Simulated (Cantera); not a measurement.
Input: 1 mol TiCl₄, 12 mol NH₃, equilibrated at 1850 °C and 750 Torr.

Method: chemical equilibrium by Gibbs-energy minimisation in Cantera with the NASA 1993 tables (ideal gas, pure condensed phases). Candidate condensed phases: NH₄Cl, Ti, TiCl₂, TiCl₃, TiCl₄, TiN; 17 gas species. The tables' values for TiCl₂ are old estimates; treat these amounts as uncertain. TiN: taken at fixed stoichiometry. Equilibrium is a limit: real reactors are often held back by kinetics, nucleation or transport.

Base state: H₂ 0.630, N₂ 0.217, HCl 0.147, H 0.00285, TiCl₃ 0.00236, TiCl₂ 0.000911, Cl 0.000488, TiCl₄ 7.37e-5 (mole fractions); condensed: TiN(s).

Q: What changes in the equilibrium state with this change: pressure from 750 Torr to 7.50 Torr?

A: 
| species | before | after |
|---|---|---|
| H₂ | 0.630 | 0.613 |
| N₂ | 0.217 | 0.216 |
| HCl | 0.147 | 0.129 |
| H | 0.00285 | 0.0281 |
| TiCl₂ | 0.000911 | 0.00724 |
| Ti | 4.24e-8 | 4.25e-5 |
| TiCl | 8.92e-6 | 0.000795 |
| TiCl₄ | 7.37e-5 | 4.64e-6 |
| Cl | 0.000488 | 0.00434 |
| TiN(s), mol | 0.914 | 0.746 |

Q: What changes in the equilibrium state with this change: NH₃ from 12 to 6.1 mol?

A: 
| species | before | after |
|---|---|---|
| H₂ | 0.630 | 0.544 |
| HCl | 0.147 | 0.240 |
| N₂ | 0.217 | 0.194 |
| TiCl₃ | 0.00236 | 0.0136 |
| TiCl₄ | 7.37e-5 | 0.000749 |
| TiCl₂ | 0.000911 | 0.00299 |
| TiCl | 8.92e-6 | 1.66e-5 |
| TiN(s), mol | 0.914 | 0.761 |
